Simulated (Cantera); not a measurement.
A closed system holds: 1 mol Si, 1.8 mol Br₂, 2.4 mol H₂, equilibrated at 13.3 mbar.

Method: chemical equilibrium by Gibbs-energy minimisation in Cantera with the NASA 1993 tables (ideal gas, pure condensed phases). Candidate condensed phases: Br₂, Si; 19 gas species. The numbers say what is thermodynamically allowed, not how fast it happens.

Q: Which condensed phases are stable at each of these points (T (K)): 1073, 1098, 1123, 1148, 1173, 1198, 1223, 1248, 1273, 1298, 1323, 1348?

A: 
```csv
T (K),condensed phases,Si condensed (%)
1073,Si(s),14.0
1098,Si(s),13.5
1123,Si(s),12.6
1148,Si(s),11.1
1173,Si(s),8.9
1198,Si(s),6.0
1223,Si(s),2.4
1248,gas only,0.0
1273,gas only,0.0
1298,gas only,0.0
1323,gas only,0.0
1348,gas only,0.0
```

From 1073 K to 1223 K the condensed part is Si(s). From 1248 K to 1348 K nothing is condensed.
